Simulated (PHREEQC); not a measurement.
**Reverse-osmosis permeate: speciation**

A made-up water analysis in mg/L, 33 °C, pH 6.13, pe 2.3:

| constituent | mg/L |
|---|---|
| Na | 1.26 |
| K | 1.6 |
| Ca | 0.903 |
| Mg | 0.36 |
| Cl | 1.81 |
| S(6) as SO4 | 0.811 |
| Alkalinity as HCO3 | 6.13 |
| Ba | 0.00682 |
| N(-3) as NH4 | 0.00112 |
| Si as SiO2 | 0.0844 |
| Sr | 0.0169 |
| B | 0.00398 |

Cl is adjusted to close the charge balance.
Valence states are taken as typed.

Computed with PHREEQC (ion-association model, phreeqc.dat).

Give the saturation index SI = log(IAP/K) of Gypsum (CaSO4:2H2O), Quartz (SiO2), before anything precipitates. Which could form?

Gypsum -5.20; Quartz -1.99. All of them are undersaturated. (pH 6.13.)
